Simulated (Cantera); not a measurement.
A closed system holds: 1 mol TiN, 0.14 mol O2, held at 3.10 Pa.

These are equilibrium values from Cantera (NASA tables, ideal gas, pure condensed phases), not measurements of a reactor. Candidate condensed phases: Ti, TiN, TiO, TiO2, Ti2O3, Ti3O5, Ti4O7; 12 gas species. TiN: taken at fixed stoichiometry. Condensed phases not in the tables: Magnéli phases beyond Ti4O7. Equilibrium is a limit: real reactors are often held back by kinetics, nucleation or transport. All values below are at 725 °C.

Base state: N2 1.00 (mole fractions); condensed: TiN(s) + Ti4O7(s).

What changes in the equilibrium state with this change: TiN replaced by Si3N4?


```csv
species,before,after
N2,1.00,1.00
"TiN(s), mol",0.840,0
"Ti4O7(s), mol",0.0400,0
"Si2N2O(s), mol",0,0.280
"Si3N4(s), mol",0,0.813
```
Further candidate phases: Si, SiO2, Si2N2O, Si3N4.
